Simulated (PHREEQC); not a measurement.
Part of a PHREEQC output (ion-association model, wateq4f.dat) (species under 1e-09 mol/kgw left out):

```
Initial solution 1.

-----------------------------Solution composition------------------------------

	Elements           Molality       Moles

	Cu(2)             2.000e-03   2.000e-03
	Fe(3)             1.900e-02   1.900e-02
	K                 3.000e-01   3.000e-01
	N(5)              5.700e-02   5.700e-02
	S(6)              2.000e-03   2.000e-03

----------------------------Description of solution----------------------------

                                       pH  =  13.970      Charge balance
                                       pe  =   4.000
                        Activity of water  =   0.990
                 Ionic strength (mol/kgw)  =   3.029e-01
                       Mass of water (kg)  =   1.000e+00
                 Total alkalinity (eq/kg)  =   2.620e-01
                       Temperature (°C)  =   3.40
                  Electrical balance (eq)  =  -5.656e-14
 Percent error, 100*(Cat-|An|)/(Cat+|An|)  =  -0.00
                               Iterations  =  16
                                  Total H  = 1.113124e+02
                                  Total O  = 5.598522e+01

----------------------------Distribution of species----------------------------

                                               Log       Log       Log    mole V
   Species          Molality    Activity  Molality  Activity     Gamma  cm³/mol

   OH-             2.161e-01   1.471e-01    -0.665    -0.832    -0.167     (0)
   H2O             5.551e+01   9.899e-01     1.744    -0.004     0.000     18.02
Cu(2)         2.000e-03
   Cu(OH)4-2       1.952e-03   5.880e-04    -2.710    -3.231    -0.521     (0)
   Cu(OH)3-        4.304e-05   3.189e-05    -4.366    -4.496    -0.130     (0)
   Cu(OH)2         5.340e-06   5.726e-06    -5.272    -5.242     0.030     (0)
Fe(3)         1.900e-02
   Fe(OH)4-        1.900e-02   1.383e-02    -1.721    -1.859    -0.138     (0)
   Fe(OH)3         3.901e-07   4.182e-07    -6.409    -6.379     0.030     (0)
K             3.000e-01
   K+              2.995e-01   2.061e-01    -0.524    -0.686    -0.162     (0)
   KSO4-           5.125e-04   3.730e-04    -3.290    -3.428    -0.138     (0)
N(5)          5.700e-02
   NO3-            5.700e-02   3.796e-02    -1.244    -1.421    -0.177     (0)
S(6)          2.000e-03
   SO4-2           1.487e-03   3.867e-04    -2.828    -3.413    -0.585     (0)
   KSO4-           5.125e-04   3.730e-04    -3.290    -3.428    -0.138     (0)

------------------------------Saturation indices-------------------------------

  Phase               SI** log IAP   log K(276 K,   1 atm)

  Antlerite       -14.32     -6.03    8.29  Cu3(OH)4SO4
  Brochantite     -12.93      2.41   15.34  Cu4(OH)6SO4
  Chalcanthite    -20.21    -22.93   -2.72  CuSO4:5H2O
  Cu(OH)2          -1.08      8.44    9.51  Cu(OH)2
  Cu2(OH)3NO3      -8.74      1.49   10.23  Cu2(OH)3NO3
  CuOCuSO4        -28.03    -14.46   13.57  CuO:CuSO4
  CuSO4           -26.95    -22.91    4.05  CuSO4
  Fe(OH)3(a)        2.71      7.60    4.89  Fe(OH)3
  Goethite          7.78      7.61   -0.17  FeOOH
  H2(g)           -35.94    -38.99   -3.05  H2
  H2O(g)           -2.12     -0.00    2.11  H2O
  Hematite         17.46     15.22   -2.24  Fe2O3
  Jarosite-K      -19.19    -26.60   -7.42  KFe3(SO4)2(OH)6
  JarositeH       -37.66    -39.89   -2.23  (H3O)Fe3(SO4)2(OH)6
  Langite         -16.65      2.40   19.06  Cu4(OH)6SO4:H2O
  Maghemite         8.83     15.22    6.39  Fe2O3
  O2(g)           -19.23    -21.92   -2.70  O2
  Tenorite         -0.05      8.44    8.49  CuO

**For a gas, SI = log10(fugacity). Fugacity = pressure * phi / 1 atm.
  For ideal gases, phi = 1.
```

Question: What share of the Cu does its main species hold, and what mean charge does dissolved Cu carry?

Answer: Cu(OH)4-2 holds 98 % of the Cu; over all its species the charge per Cu is -1.97.

Precipitation was switched off in this run. Saturation is exceeded, for instance for Hematite (slow to form), Goethite (slow to form); the values hold only as long as no solid forms. At this temperature some constants are extrapolated from 25 °C, and those without enthalpy data are left unchanged. Rows of some solids may be left out of the saturation table. The pe isn't typed and stays at its default of 4, so the indices of metals, sulfur and redox gases mean little. Solids whose constants lack an enthalpy keep their 25 °C log K in the table.
